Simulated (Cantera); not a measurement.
Feed: 1 mol SiC, 0.011 mol CO2, 2.1 mol N2, equilibrated at 3.10 mbar.

Equilibrium computed with Cantera from the NASA thermochemical tables; the gas is ideal and each condensed phase is pure. Candidate condensed phases: C, Si, SiC, SiO2, Si2N2O, Si3N4; 34 gas species. N2 is the only nitrogen source here; it is nearly inert below about 1500 K, so the nitride shown seldom forms there in practice. Mutual solubility and eutectic melting of coexisting phases are not modelled. Kinetics and transport are ignored.

### Question
Which condensed phases are stable at each of these points (T (°C)): 1150, 1200, 1250, 1300, 1350, 1400, 1450, 1500, 1550?

### Answer
| T (°C) | condensed phases | Si condensed (%) |
|---|---|---|
| 1150 | SiC(s) + Si2N2O(s) | 100.0 |
| 1200 | SiC(s) + Si2N2O(s) | 100.0 |
| 1250 | SiC(s) + Si2N2O(s) | 99.9 |
| 1300 | SiC(s) + Si2N2O(s) | 99.7 |
| 1350 | SiC(s) | 99.4 |
| 1400 | SiC(s) | 99.4 |
| 1450 | SiC(s) | 99.4 |
| 1500 | SiC(s) | 99.4 |
| 1550 | SiC(s) | 99.4 |

From 1150 °C to 1300 °C the condensed part is SiC(s) + Si2N2O(s). From 1350 °C to 1550 °C the condensed part is SiC(s).
